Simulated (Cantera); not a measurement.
Standard-state values (1 bar) from the NASA 1993 polynomials, evaluated with Cantera. Values are per mole of reaction as written; species without (g) are pure solids or liquids, kept so even where they would boil at 1 bar.

B + NF3(g) = N(g) + BF3(g)

```csv
T (K),ΔH° (kJ),ΔS° (J/K),ΔG° (kJ),log10 K
300,-531.2,141.1,-573.6,99.87
750,-532.4,139.5,-637.1,44.37
800,-532.8,139.1,-644.1,42.05
850,[?],[?],[?],[?]
900,-533.6,138.2,-657.9,38.18
950,[?],[?],[?],[?]
1000,-534.4,137.3,-671.7,35.09
```

Question: What belongs in the gaps?

Answer: 
- 850, ΔH° (kJ): -533.2
- 850, ΔS° (J/K): 138.6
- 850, ΔG° (kJ): -651.0
- 850, log10 K: 40.01
- 950, ΔH° (kJ): -534.0
- 950, ΔS° (J/K): 137.7
- 950, ΔG° (kJ): -664.8
- 950, log10 K: 36.55
